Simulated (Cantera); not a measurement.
Stirred combustor or abatement burner

A perfectly stirred reactor is fed with C₂H₆ : O₂ : N₂ = 1 : 6.48 : 24.4 (molar parts), at 0.257 atm; it is adiabatic with a 425 K inlet, and is followed from long to short residence time, starting on the burning branch (τ in s: 0.028, 0.013, 0.0063, 0.003, 0.0014, 0.00067, 0.00032, 0.00015, 7.1e-05, 3.4e-05, 1.6e-05).

Cantera simulation using GRI-Mech 3.0 (53 species, 325 reactions); the numbers are that mechanism's predictions, not measurements.

```json
[
 {"τ (s)": "0.028", "T (K)": "1631", "x C₂H₆": "6.01e-6", "x O₂": "0.0920", "x HO₂": "4.56e-6", "x CH₂CO": "5.47e-6", "x C₂H₄": "6.34e-6", "x NO": "5.89e-6"},
 {"τ (s)": "0.013", "T (K)": "1609", "x C₂H₆": "1.03e-5", "x O₂": "0.0924", "x HO₂": "6.39e-6", "x CH₂CO": "7.55e-6", "x C₂H₄": "7.62e-6", "x NO": "5.02e-6"},
 {"τ (s)": "0.0063", "T (K)": "1580", "x C₂H₆": "1.80e-5", "x O₂": "0.0931", "x HO₂": "8.74e-6", "x CH₂CO": "1.04e-5", "x C₂H₄": "9.18e-6", "x NO": "4.30e-6"},
 {"τ (s)": "0.0030", "T (K)": "1541", "x C₂H₆": "3.44e-5", "x O₂": "0.0946", "x HO₂": "1.24e-5", "x CH₂CO": "1.52e-5", "x C₂H₄": "1.20e-5", "x NO": "3.35e-6"},
 {"τ (s)": "0.0014", "T (K)": "1487", "x C₂H₆": "7.92e-5", "x O₂": "0.0979", "x HO₂": "2.00e-5", "x CH₂CO": "2.58e-5", "x C₂H₄": "2.04e-5", "x NO": "2.01e-6"},
 {"τ (s)": "0.00067", "T (K)": "425", "x C₂H₆": "0.0314", "x O₂": "0.203", "x HO₂": "<1e-12", "x CH₂CO": "<1e-12", "x C₂H₄": "<1e-12", "x NO": "<1e-12"},
 {"τ (s)": "0.00032", "T (K)": "425", "x C₂H₆": "0.0314", "x O₂": "0.203", "x HO₂": "<1e-12", "x CH₂CO": "<1e-12", "x C₂H₄": "<1e-12", "x NO": "<1e-12"},
 {"τ (s)": "0.00015", "T (K)": "425", "x C₂H₆": "0.0314", "x O₂": "0.203", "x HO₂": "<1e-12", "x CH₂CO": "<1e-12", "x C₂H₄": "<1e-12", "x NO": "<1e-12"},
 {"τ (s)": "7.1e-5", "T (K)": "425", "x C₂H₆": "0.0314", "x O₂": "0.203", "x HO₂": "<1e-12", "x CH₂CO": "<1e-12", "x C₂H₄": "<1e-12", "x NO": "<1e-12"},
 {"τ (s)": "3.4e-5", "T (K)": "425", "x C₂H₆": "0.0314", "x O₂": "0.203", "x HO₂": "<1e-12", "x CH₂CO": "<1e-12", "x C₂H₄": "<1e-12", "x NO": "<1e-12"},
 {"τ (s)": "1.6e-5", "T (K)": "425", "x C₂H₆": "0.0314", "x O₂": "0.203", "x HO₂": "<1e-12", "x CH₂CO": "<1e-12", "x C₂H₄": "<1e-12", "x NO": "<1e-12"}
]
```
x: mole fraction; the columns are a selection and need not sum to one.
